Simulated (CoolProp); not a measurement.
The fluid at 293.15 K and 14.1 MPa is throttled through a valve to 3.65 MPa with no heat exchange. The same conditions are run with several fluids, on thermodynamics alone (safety and materials aside).

Values from CoolProp's reference Helmholtz-energy equation of state of each fluid (CH3F (R41): Lemmon 2006; decamethyltetrasiloxane (MD2M): Thol 2017; R236FA: Pan 2012; R1234yf: Lemmon 2022).

Question: Rank CH3F (R41), decamethyltetrasiloxane (MD2M), R236FA, R1234yf by temperature change (K), highest first.

Answer: decamethyltetrasiloxane (MD2M) (+4.8), R236FA (+2.4), R1234yf (+1.8), CH3F (R41) (-3.9)

| fluid | final density (kg/m³) |
|---|---|
| CH3F (R41) | 622 |
| decamethyltetrasiloxane (MD2M) | 854 |
| R236FA | 1380 |
| R1234yf | 1120 |
